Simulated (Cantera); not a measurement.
What does this Cantera script print?

```python
import numpy as np
import cantera as ct

gas = ct.Solution("gri30.yaml")
gas.TPX = 1500, 150000, {'CH4': 1, 'H2': 0.13, 'O2': 1.88, 'N2': 7.06}
reactor = ct.IdealGasConstPressureReactor(gas, energy="on", clone=False)
net = ct.ReactorNet([reactor])
net.rtol, net.atol = 1e-08, 1e-16
show = ['CH4', 'H2', 'O2', 'N2O', 'CH2O', 'H2O2']
times = np.geomspace(5e-06, 1, 15)

steps = ct.SolutionArray(gas, extra=["t"])
rows = []
print(f"{'t/s':>10s}{'T/K':>9s}{'P/Pa':>11s}" + "".join(f"{s:>11s}" for s in show))
for t in times:
    while net.time < t:
        t_next = net.step()
        steps.append(gas.state, t=t_next)
    rows.append([np.interp(t, steps.t, y) for y in (steps.T, steps.P, *steps(*show).X.T)])
    print(f"{t:10.3e}{rows[-1][0]:9.1f}{rows[-1][1]:11.4g}" + "".join(f"{x:11.3e}" for x in rows[-1][2:]))
rate = np.gradient(steps.T, steps.t)
print("integrator steps:", len(steps.t))
if steps.T.max() > steps.T[0] + 200:
    print(f"time of steepest temperature rise: {steps.t[rate.argmax()]:.4e} s")
gas.TPX = 1500, 150000, {'CH4': 1, 'H2': 0.13, 'O2': 1.88, 'N2': 7.06}
gas.equilibrate("HP")
print(f"equilibrium (HP): T = {gas.T:.1f} K  " + "  ".join(f"{s} {gas[s].X[0]:.3e}" for s in show))
```

Result:

```
       t/s      T/K       P/Pa        CH4         H2         O2        N2O       CH2O       H2O2
 5.000e-06   1500.0    1.5e+05  9.930e-02  1.291e-02  1.867e-01  1.276e-12  2.814e-08  1.271e-08
 1.196e-05   1500.0    1.5e+05  9.930e-02  1.291e-02  1.867e-01  6.155e-12  1.879e-07  4.706e-08
 2.859e-05   1500.0    1.5e+05  9.929e-02  1.291e-02  1.867e-01  3.090e-11  1.427e-06  1.305e-07
 6.838e-05   1500.0    1.5e+05  9.923e-02  1.290e-02  1.867e-01  1.471e-10  1.439e-05  2.607e-07
 1.635e-04   1501.7    1.5e+05  9.858e-02  1.285e-02  1.863e-01  6.599e-10  1.908e-04  4.870e-07
 3.910e-04   1541.3    1.5e+05  8.999e-02  1.407e-02  1.804e-01  7.282e-09  1.954e-03  5.831e-06
 9.351e-04   2794.4    1.5e+05  9.944e-15  2.478e-02  1.324e-02  4.311e-07  7.285e-10  2.842e-07
 2.236e-03   2787.1    1.5e+05  1.091e-14  2.526e-02  1.198e-02  4.747e-07  7.495e-10  2.671e-07
 5.347e-03   2785.1    1.5e+05  1.117e-14  2.540e-02  1.166e-02  4.928e-07  7.551e-10  2.627e-07
 1.279e-02   2785.1    1.5e+05  1.117e-14  2.540e-02  1.166e-02  4.931e-07  7.552e-10  2.626e-07
 3.058e-02   2785.1    1.5e+05  1.117e-14  2.540e-02  1.166e-02  4.931e-07  7.552e-10  2.626e-07
 7.312e-02   2785.1    1.5e+05  1.117e-14  2.540e-02  1.166e-02  4.931e-07  7.552e-10  2.626e-07
 1.749e-01   2785.1    1.5e+05  1.117e-14  2.540e-02  1.166e-02  4.931e-07  7.552e-10  2.626e-07
 4.182e-01   2785.1    1.5e+05  1.117e-14  2.540e-02  1.166e-02  4.931e-07  7.552e-10  2.626e-07
 1.000e+00   2785.1    1.5e+05  1.117e-14  2.540e-02  1.166e-02  4.931e-07  7.552e-10  2.626e-07
integrator steps: 1921
time of steepest temperature rise: 5.0704e-04 s
equilibrium (HP): T = 2785.1 K  CH4 1.427e-14  H2 2.540e-02  O2 1.166e-02  N2O 4.931e-07  CH2O 7.552e-10  H2O2 2.626e-07
```

Cantera simulation using GRI-Mech 3.0 (53 species, 325 reactions); the numbers are that mechanism's predictions, not measurements.
